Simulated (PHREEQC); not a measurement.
# City or well water

Synthetic water in mg/kgw, 35 °C, pH 7.18, pe 10.7:

| constituent | mg/kgw |
|---|---|
| Na | 117 |
| K | 16.2 |
| Ca | 62.4 |
| Mg | 1.37 |
| Cl | 44.4 |
| S(6) as SO4 | 145 |
| Alkalinity as HCO3 | 260 |
| Ba | 2.75 |
| O(0) (dissolved oxygen) | 0.0858 |

Valence states are taken as typed.

All values are PHREEQC results (ion-association model, phreeqc.dat), not measurements.

Precipitation was switched off in this run.

Q: Predict the ionic strength, specific conductance, charge-balance error.

A: ionic strength 0.0110 mol/kgw; specific conductance 1060 µS/cm; charge-balance error 1.4 %.

Q: In which forms is C present?

A: HCO3- 88 %, CO2 11 %, CaHCO3+ 1.1 % of the C.

Examples of supersaturated solids here: Barite. Others may be too. Complexes and solids missing from the database can't appear.
